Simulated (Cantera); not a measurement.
A Cantera script and what it prints.

```python
import numpy as np
import cantera as ct

gas_names = """
    N2O H2 OH H NO
""".split()
cond_names = """
    Cr2N(s) CrN(s) Cr2O3(s) Cr2O3(L)
""".split()


# ... load() reads the species with a 1 bar reference pressure and builds the phases ...
species = {s.name: s for s in load("nasa_gas.yaml", gas_names) + load("nasa_condensed.yaml", cond_names)}
# Each term lists the table entries of one substance; the one whose range holds T is used.
reactions = {
    '2 N2O(g) + H2(g) + 4 Cr2N = 8 CrN + 2 OH(g)':
        [(-2, ['N2O']), (-1, ['H2']), (-4, ['Cr2N(s)']), (8, ['CrN(s)']), (2, ['OH'])],
    'Cr2O3 + 4 H(g) + NO(g) = Cr2N + 4 OH(g)':
        [(-1, ['Cr2O3(s)', 'Cr2O3(L)']), (-4, ['H']), (-1, ['NO']), (1, ['Cr2N(s)']), (4, ['OH'])],
}


def pick(names, T):
    return next(species[n] for n in names if species[n].thermo.min_temp <= T <= species[n].thermo.max_temp)


results = []
for label, terms in reactions.items():
    print(label)
    print("     T/K   dH/kJ  dS/(J/K)   dG/kJ   log10 K")
    for T in [300, 1250, 1300, 1350, 1400, 1450, 1500]:
        used = [(nu, pick(names, T)) for nu, names in terms]
        dH = sum(nu * s.thermo.h(T) for nu, s in used) / 1e6
        dS = sum(nu * s.thermo.s(T) for nu, s in used) / 1e3
        dG = dH - T * dS / 1e3
        logK = -dG * 1e6 / (ct.gas_constant * T * np.log(10))
        results.append((label, T, dH, dS, dG, logK, [s.name for _, s in used]))
        print(f"{T:8g} {dH:8.1f} {dS:8.1f} {dG:8.1f} {logK:8.2f}")
```

Output:

```
2 N2O(g) + H2(g) + 4 Cr2N = 8 CrN + 2 OH(g)
     T/K   dH/kJ  dS/(J/K)   dG/kJ   log10 K
     300   -520.5   -164.6   -471.2    82.04
    1250   -514.9   -138.2   -342.2    14.30
    1300   -516.7   -139.6   -335.2    13.47
    1350   -518.6   -141.1   -328.2    12.70
    1400   -520.7   -142.6   -321.1    11.98
    1450   -523.0   -144.2   -313.9    11.31
    1500   -525.5   -145.9   -306.7    10.68
Cr2O3 + 4 H(g) + NO(g) = Cr2N + 4 OH(g)
     T/K   dH/kJ  dS/(J/K)   dG/kJ   log10 K
     300    203.6     50.2    188.6   -32.83
    1250    171.7     -0.1    171.8    -7.18
    1300    170.6     -1.0    171.9    -6.91
    1350    169.6     -1.7    171.9    -6.65
    1400    168.6     -2.4    172.0    -6.42
    1450    167.8     -3.0    172.2    -6.20
    1500    167.0     -3.6    172.3    -6.00
```

Cantera with NASA thermochemical tables; ideal gases at 1 bar, condensed phases pure. Condensed species are held in their standard states even where they would react or evaporate.
